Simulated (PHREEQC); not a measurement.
PHREEQC input (ion-association model, phreeqc.dat):

```
SOLUTION 1
  temp 70
  units mmol/kgw
  pH 7 charge
  K 25
  C(4) 3.63
END
```

Output (species under 1e-10 mol/kgw left out):

```
Initial solution 1.

-----------------------------Solution composition------------------------------

	Elements           Molality       Moles

	C(4)              3.630e-03   3.630e-03
	K                 2.500e-02   2.500e-02

----------------------------Description of solution----------------------------

                                       pH  =  10.970      Charge balance
                                       pe  =   4.000
    Specific Conductance (µS/cm,  70°C)  = 11435
                        Density (g/cm³)  =   0.97907
                               Volume (L)  =   1.02291
                        Activity of water  =   0.999
                 Ionic strength (mol/kgw)  =   2.834e-02
                       Mass of water (kg)  =   1.000e+00
                 Total alkalinity (eq/kg)  =   2.500e-02
                       Total CO2 (mol/kg)  =   3.630e-03
                       Temperature (°C)  =  70.00
                  Electrical balance (eq)  =   2.776e-17
 Percent error, 100*(Cat-|An|)/(Cat+|An|)  =   0.00
                               Iterations  =   9
                                  Total H  = 1.110308e+02
                                  Total O  = 5.553514e+01

----------------------------Distribution of species----------------------------

                                               Log       Log       Log    mole V
   Species          Molality    Activity  Molality  Activity     Gamma  cm³/mol

   OH-             1.803e-02   1.505e-02    -1.744    -1.822    -0.078     -4.01
   H2O             5.551e+01   9.992e-01     1.744    -0.000     0.000     18.43
C(4)          3.630e-03
   CO3-2           3.338e-03   1.720e-03    -2.477    -2.764    -0.288     -6.72
   HCO3-           2.924e-04   2.478e-04    -3.534    -3.606    -0.072     25.95
   CO2             5.375e-09   5.410e-09    -8.270    -8.267     0.003     36.77
K             2.500e-02
   K+              2.500e-02   2.089e-02    -1.602    -1.680    -0.078     10.00

------------------------------Saturation indices-------------------------------

  Phase               SI** log IAP   log K(343 K,   1 atm)

  CO2(g)           -6.42     -8.27   -1.85  CO2
  H2(g)           -30.12    -33.26   -3.14  H2
  H2O(g)           -0.52     -0.00    0.51  H2O
  O2(g)           -10.16    -13.25   -3.09  O2

**For a gas, SI = log10(fugacity). Fugacity = pressure * phi / 1 atm.
  For ideal gases, phi = 1.
```

Precipitation was switched off in this run. Species that the database lacks are ignored. Away from 25 °C the constants follow the database's enthalpies or fits; those with neither stay at their 25 °C values. Rows of some solids may be left out of the saturation table. The pe isn't typed and stays at its default of 4, so the indices of metals, sulfur and redox gases mean little. Solids whose constants lack an enthalpy keep their 25 °C log K in the table.
